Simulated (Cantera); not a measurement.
Input (Python, Cantera):

```python
import numpy as np
import cantera as ct

gas = ct.Solution("gri30.yaml")
gas.TPX = 1950, 1400000, {'CH4': 1, 'H2O': 3.3}
reactor = ct.IdealGasConstPressureReactor(gas, energy="off", clone=False)
net = ct.ReactorNet([reactor])
net.rtol, net.atol = 1e-08, 1e-18
show = ['CH4', 'H2O', 'O2', 'CH2O', 'H2', 'CH3', 'H2O2']
times = np.geomspace(0.0002, 100, 15)

steps = ct.SolutionArray(gas, extra=["t"])
rows = []
print(f"{'t/s':>10s}{'T/K':>9s}{'P/Pa':>11s}" + "".join(f"{s:>11s}" for s in show))
for t in times:
    while net.time < t:
        t_next = net.step()
        steps.append(gas.state, t=t_next)
    rows.append([np.interp(t, steps.t, y) for y in (steps.T, steps.P, *steps(*show).X.T)])
    print(f"{t:10.3e}{rows[-1][0]:9.1f}{rows[-1][1]:11.4g}" + "".join(f"{x:11.3e}" for x in rows[-1][2:]))
rate = np.gradient(steps.T, steps.t)
print("integrator steps:", len(steps.t))
if steps.T.max() > steps.T[0] + 200:
    print(f"time of steepest temperature rise: {steps.t[rate.argmax()]:.4e} s")
gas.TPX = 1950, 1400000, {'CH4': 1, 'H2O': 3.3}
gas.equilibrate("TP")
print(f"equilibrium (TP): T = {gas.T:.1f} K  " + "  ".join(f"{s} {gas[s].X[0]:.3e}" for s in show))
```

Output:

```
       t/s      T/K       P/Pa        CH4        H2O         O2       CH2O         H2        CH3       H2O2
 2.000e-04   1950.0    1.4e+06  6.057e-02  6.315e-01  1.129e-08  3.375e-05  2.303e-01  7.295e-04  4.787e-10
 5.106e-04   1950.0    1.4e+06  3.656e-02  5.815e-01  7.043e-09  1.689e-05  2.873e-01  4.185e-04  3.633e-10
 1.304e-03   1950.0    1.4e+06  2.621e-02  5.170e-01  4.353e-09  8.802e-06  3.456e-01  2.775e-04  2.457e-10
 3.328e-03   1950.0    1.4e+06  1.974e-02  4.438e-01  2.645e-09  4.431e-06  4.069e-01  1.907e-04  1.514e-10
 8.498e-03   1950.0    1.4e+06  1.125e-02  3.817e-01  1.754e-09  1.948e-06  4.605e-01  1.013e-04  9.746e-11
 2.170e-02   1950.0    1.4e+06  2.987e-03  3.498e-01  1.385e-09  7.262e-07  4.906e-01  2.593e-05  7.616e-11
 5.539e-02   1950.0    1.4e+06  8.326e-05  3.436e-01  1.320e-09  3.992e-07  4.974e-01  7.205e-07  7.304e-11
 1.414e-01   1950.0    1.4e+06  6.137e-07  3.435e-01  1.323e-09  3.903e-07  4.976e-01  5.323e-09  7.324e-11
 3.611e-01   1950.0    1.4e+06  6.076e-07  3.435e-01  1.323e-09  3.903e-07  4.976e-01  5.270e-09  7.324e-11
 9.218e-01   1950.0    1.4e+06  6.076e-07  3.435e-01  1.323e-09  3.903e-07  4.976e-01  5.270e-09  7.324e-11
 2.354e+00   1950.0    1.4e+06  6.076e-07  3.435e-01  1.323e-09  3.903e-07  4.976e-01  5.270e-09  7.324e-11
 6.009e+00   1950.0    1.4e+06  6.076e-07  3.435e-01  1.323e-09  3.903e-07  4.976e-01  5.270e-09  7.324e-11
 1.534e+01   1950.0    1.4e+06  6.076e-07  3.435e-01  1.323e-09  3.903e-07  4.976e-01  5.270e-09  7.324e-11
 3.917e+01   1950.0    1.4e+06  6.076e-07  3.435e-01  1.323e-09  3.903e-07  4.976e-01  5.270e-09  7.324e-11
 1.000e+02   1950.0    1.4e+06  6.076e-07  3.435e-01  1.323e-09  3.903e-07  4.976e-01  5.270e-09  7.324e-11
integrator steps: 2016
equilibrium (TP): T = 1950.0 K  CH4 6.627e-07  H2O 3.435e-01  O2 1.323e-09  CH2O 3.903e-07  H2 4.976e-01  CH3 5.748e-09  H2O2 7.324e-11
```

Computed with Cantera and GRI-Mech 3.0 (53 species, 325 reactions). The pressure lies above the range GRI-Mech 3.0 was tuned for (to about 10 atm).
